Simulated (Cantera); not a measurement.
An adiabatic, constant-pressure homogeneous reactor starts with CH₄ : C₂H₆ : C₃H₈ : O₂ : N₂ = 1 : 0.26 : 0.066 : 4.15 : 15.6 (molar parts), equivalence ratio 0.78, at 1425 K and 10.0 bar. Integrator tolerance rtol = 1e-08.

Model: GRI-Mech 3.0 (53 species, 325 reactions), integrated in Cantera.

Task: What does this change do: C2H6 0.26 to 0.2 parts?

Result: 
```csv
quantity,before,after
time of steepest temperature rise,49.7 µs,55.4 µs
temperature at 2.00 s,2738 K,2692 K
equilibrium temperature,2738 K,2692 K
x(CH₄) at 2.00 s,<1e-12 (gas-phase equilibrium <1e-12),<1e-12 (gas-phase equilibrium <1e-12)
x(C₂H₆) at 2.00 s,<1e-12 (gas-phase equilibrium <1e-12),<1e-12 (gas-phase equilibrium <1e-12)
x(C₃H₈) at 2.00 s,<1e-12 (gas-phase equilibrium <1e-12),<1e-12 (gas-phase equilibrium <1e-12)
x(H₂O₂) at 2.00 s,9.23e-7 (gas-phase equilibrium 9.23e-7),8.90e-7 (gas-phase equilibrium 8.90e-7)
x(HCO) at 2.00 s,1.61e-8 (gas-phase equilibrium 1.61e-8),8.80e-9 (gas-phase equilibrium 8.80e-9)
x(C₂H) at 2.00 s,<1e-12 (gas-phase equilibrium <1e-12),<1e-12 (gas-phase equilibrium <1e-12)
x(CH₂CO) at 2.00 s,<1e-12 (gas-phase equilibrium <1e-12),<1e-12 (gas-phase equilibrium <1e-12)
```
